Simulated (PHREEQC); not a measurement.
Part of a PHREEQC output (ion-association model, phreeqc.dat) (species under 1e-09 mol/kgw left out):

```
Initial solution 1.

-----------------------------Solution composition------------------------------

	Elements           Molality       Moles

	Cl                2.200e-02   2.200e-02
	Fe(2)             4.500e-04   4.500e-04
	Mg                8.800e-03   8.800e-03
	Mn(2)             1.100e-02   1.100e-02
	S(6)              9.250e-03   9.250e-03

----------------------------Description of solution----------------------------

                                       pH  =   6.577      Charge balance
                                       pe  =   4.000
    Specific Conductance (µS/cm,  15°C)  = 2693
                        Density (g/cm³)  =   1.00142
                               Volume (L)  =   1.00109
                        Activity of water  =   0.999
                 Ionic strength (mol/kgw)  =   5.590e-02
                       Mass of water (kg)  =   1.000e+00
                 Total alkalinity (eq/kg)  =  -9.085e-16
                       Temperature (°C)  =  15.00
                  Electrical balance (eq)  =   1.616e-10
 Percent error, 100*(Cat-|An|)/(Cat+|An|)  =   0.00
                               Iterations  =   4
                                  Total H  = 1.110124e+02
                                  Total O  = 5.554322e+01

----------------------------Distribution of species----------------------------

                                               Log       Log       Log    mole V
   Species          Molality    Activity  Molality  Activity     Gamma  cm³/mol

   H+              3.109e-07   2.646e-07    -6.507    -6.577    -0.070      0.00
   OH-             2.124e-08   1.713e-08    -7.673    -7.766    -0.093     -4.39
   H2O             5.551e+01   9.992e-01     1.744    -0.000     0.000     18.03
Cl            2.200e-02
   Cl-             2.162e-02   1.751e-02    -1.665    -1.757    -0.092     17.85
   MnCl+           3.699e-04   3.038e-04    -3.432    -3.517    -0.086     -5.98
   FeCl+           5.261e-06   4.301e-06    -5.279    -5.366    -0.088     (0)
   MnCl2           2.292e-06   2.321e-06    -5.640    -5.634     0.006    100.17
   MnCl3-          1.363e-08   1.119e-08    -7.866    -7.951    -0.086     44.00
Fe(2)         4.500e-04
   Fe+2            3.754e-04   1.780e-04    -3.425    -3.750    -0.324    -22.37
   FeSO4           6.920e-05   7.010e-05    -4.160    -4.154     0.006     31.17
   FeCl+           5.261e-06   4.301e-06    -5.279    -5.366    -0.088     (0)
   FeOH+           1.194e-07   9.809e-08    -6.923    -7.008    -0.086     (0)
Mg            8.800e-03
   Mg+2            7.177e-03   3.421e-03    -2.144    -2.466    -0.322    -20.95
   MgSO4           1.623e-03   1.644e-03    -2.790    -2.784     0.006      5.40
   MgOH+           2.210e-08   1.843e-08    -7.656    -7.735    -0.079     (0)
Mn(2)         1.100e-02
   Mn+2            8.985e-03   4.260e-03    -2.046    -2.371    -0.324    -18.90
   MnSO4           1.643e-03   1.664e-03    -2.784    -2.779     0.006     27.69
   MnCl+           3.699e-04   3.038e-04    -3.432    -3.517    -0.086     -5.98
   MnCl2           2.292e-06   2.321e-06    -5.640    -5.634     0.006    100.17
   MnOH+           2.166e-07   1.779e-07    -6.664    -6.750    -0.086     (0)
   MnCl3-          1.363e-08   1.119e-08    -7.866    -7.951    -0.086     44.00
S(6)          9.250e-03
   SO4-2           5.915e-03   2.676e-03    -2.228    -2.573    -0.344     13.59
   MnSO4           1.643e-03   1.664e-03    -2.784    -2.779     0.006     27.69
   MgSO4           1.623e-03   1.644e-03    -2.790    -2.784     0.006      5.40
   FeSO4           6.920e-05   7.010e-05    -4.160    -4.154     0.006     31.17
   HSO4-           6.834e-08   5.587e-08    -7.165    -7.253    -0.088     39.63

------------------------------Saturation indices-------------------------------

  Phase               SI** log IAP   log K(288 K,   1 atm)

  H2(g)           -21.19    -24.26   -3.07  H2
  H2O(g)           -1.77     -0.00    1.77  H2O
  Hausmannite     -10.08     53.51   63.59  Mn3O4
  Manganite        -3.98     21.36   25.34  MnOOH
  Melanterite      -3.99     -6.32   -2.34  FeSO4:7H2O
  O2(g)           -44.39    -47.20   -2.81  O2
  Pyrochroite      -4.42     10.78   15.20  Mn(OH)2
  Pyrolusite      -11.10     31.94   43.04  MnO2:H2O

**For a gas, SI = log10(fugacity). Fugacity = pressure * phi / 1 atm.
  For ideal gases, phi = 1.
```

**Question.** What share of the Cl does its main species hold, and what mean charge does dissolved Cl carry?

**Answer.** Cl- holds 98 % of the Cl; over all its species the charge per Cl is -0.97.

No solid was allowed to form. Rows of some solids may be left out of the saturation table. The pe isn't typed and stays at its default of 4, so the indices of metals, sulfur and redox gases mean little. Solids whose constants lack an enthalpy keep their 25 °C log K in the table.
